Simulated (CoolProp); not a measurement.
The fluid at 293.15 K and 6.5 MPa flows at 1.5 m/s in a round tube of 4.6 mm bore and 1.5 µm roughness, fully developed (64/Re and Nu = 3.66 if laminar; Colebrook and Gnielinski if turbulent). The same conditions are run with several fluids, on thermodynamics alone (safety and materials aside).

The numbers come from the reference Helmholtz-energy equation of state of each fluid (CHF3 (R23): Penoncello 2003; n-butane: Bücker 2006; R142b: Lemmon 2006; R410A: Lemmon 2003; R13: Platzer 1990) in CoolProp. The equations of Platzer and Polt are older, rougher fits. Blends and air are pseudo-pure fits.

```json
[
 {"fluid": "CHF3 (R23)", "Reynolds number": "(withheld)", "Darcy friction factor": "0.0201", "pressure drop (Pa/m)": "(withheld)", "heat-transfer coefficient (W/(m² K))": "4930", "mass flow (kg/h)": "(withheld)"},
 {"fluid": "n-butane", "Reynolds number": "22600", "Darcy friction factor": "0.0259", "pressure drop (Pa/m)": "(withheld)", "heat-transfer coefficient (W/(m² K))": "3160", "mass flow (kg/h)": "52.8"},
 {"fluid": "R142b", "Reynolds number": "29900", "Darcy friction factor": "0.0244", "pressure drop (Pa/m)": "(withheld)", "heat-transfer coefficient (W/(m² K))": "3170", "mass flow (kg/h)": "103"},
 {"fluid": "R410A", "Reynolds number": "54500", "Darcy friction factor": "0.0217", "pressure drop (Pa/m)": "(withheld)", "heat-transfer coefficient (W/(m² K))": "4670", "mass flow (kg/h)": "101"},
 {"fluid": "R13", "Reynolds number": "84300", "Darcy friction factor": "0.0201", "pressure drop (Pa/m)": "(withheld)", "heat-transfer coefficient (W/(m² K))": "3410", "mass flow (kg/h)": "(withheld)"}
]
```

Problem. Fill in the missing entries.

Solution. 
- CHF3 (R23), Reynolds number: 85700
- CHF3 (R23), pressure drop (Pa/m): 4600
- CHF3 (R23), mass flow (kg/h): 84.1
- n-butane, pressure drop (Pa/m): 3720
- R142b, pressure drop (Pa/m): 6810
- R410A, pressure drop (Pa/m): 5940
- R13, pressure drop (Pa/m): 5240
- R13, mass flow (kg/h): 95.6

Transport values come from each fluid's own correlations; those of R142b, R13 are estimates that may be off by 10 % or more.
